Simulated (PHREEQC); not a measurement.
PHREEQC input (ion-association model, phreeqc.dat):

```
SOLUTION 1
  temp 25
  units mol/kgw
  pH 7 charge
  P 0.0082
  K 0.0153
END
```

Output (species under 1e-10 mol/kgw left out):

```
Initial solution 1.

-----------------------------Solution composition------------------------------

	Elements           Molality       Moles

	K                 1.530e-02   1.530e-02
	P                 8.200e-03   8.200e-03

----------------------------Description of solution----------------------------

                                       pH  =   7.825      Charge balance
                                       pe  =   4.000
    Specific Conductance (µS/cm,  25°C)  = 1636
                        Density (g/cm³)  =   0.99820
                               Volume (L)  =   1.00320
                        Activity of water  =   1.000
                 Ionic strength (mol/kgw)  =   2.217e-02
                       Mass of water (kg)  =   1.000e+00
                 Total alkalinity (eq/kg)  =   7.100e-03
                       Temperature (°C)  =  25.00
                  Electrical balance (eq)  =   3.082e-14
 Percent error, 100*(Cat-|An|)/(Cat+|An|)  =   0.00
                               Iterations  =   7
                                  Total H  = 1.110217e+02
                                  Total O  = 5.553902e+01

----------------------------Distribution of species----------------------------

                                               Log       Log       Log    mole V
   Species          Molality    Activity  Molality  Activity     Gamma  cm³/mol

   OH-             7.853e-07   6.764e-07    -6.105    -6.170    -0.065     -3.97
   H+              1.689e-08   1.496e-08    -7.772    -7.825    -0.053      0.00
   H2O             5.551e+01   9.996e-01     1.744    -0.000     0.000     18.07
K             1.530e-02
   K+              1.518e-02   1.309e-02    -1.819    -1.883    -0.065      9.11
   KHPO4-          1.166e-04   1.016e-04    -3.933    -3.993    -0.060     38.25
P             8.200e-03
   HPO4-2          6.982e-03   3.980e-03    -2.156    -2.400    -0.244      7.15
   H2PO4-          1.101e-03   9.590e-04    -2.958    -3.018    -0.060     33.34
   KHPO4-          1.166e-04   1.016e-04    -3.933    -3.993    -0.060     38.25
   PO4-3           4.473e-07   1.200e-07    -6.349    -6.921    -0.572    -22.27
   H3PO4           2.101e-09   2.112e-09    -8.678    -8.675     0.002     47.41

------------------------------Saturation indices-------------------------------

  Phase               SI** log IAP   log K(298 K,   1 atm)

  H2(g)           -23.70    -26.80   -3.10  H2
  H2O(g)           -1.50     -0.00    1.50  H2O
  O2(g)           -35.89    -38.78   -2.89  O2

**For a gas, SI = log10(fugacity). Fugacity = pressure * phi / 1 atm.
  For ideal gases, phi = 1.
```

No solid was allowed to form. Species that the database lacks are ignored. Rows of some solids may be left out of the saturation table. The pe isn't typed and stays at its default of 4, so the indices of metals, sulfur and redox gases mean little.
